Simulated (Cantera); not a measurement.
An adiabatic, constant-volume homogeneous reactor starts with 10.7 % C2H4, 24.8 % O2, 64.4 % N2, equivalence ratio 1.3, at 1800 K and 5.00 bar.

Cantera simulation using GRI-Mech 3.0 (53 species, 325 reactions); the numbers are that mechanism's predictions, not measurements. GRI-Mech 3.0 was tuned for natural gas; its chemistry of ethylene as a main component is partial and can be far from experiment. Above 3000 K some thermodynamic fits are extrapolated.

One state of this run: T (K) = 3468; P (bar) = 11.2; x C2H4 = <1e-12; x O2 = 0.0165; x CH2O = 2.87e-8; x C2H2 = <1e-12; x NO = 0.00642; x CH4 = 2.54e-12; x OH = 0.0379. x: mole fraction; the columns are a selection and need not sum to one.

Q: Which value of t (s) does it belong to?
A. 5.97e-6
B. 0.000159
C. 0.336
D. 3.00

A: A, 5.97e-6
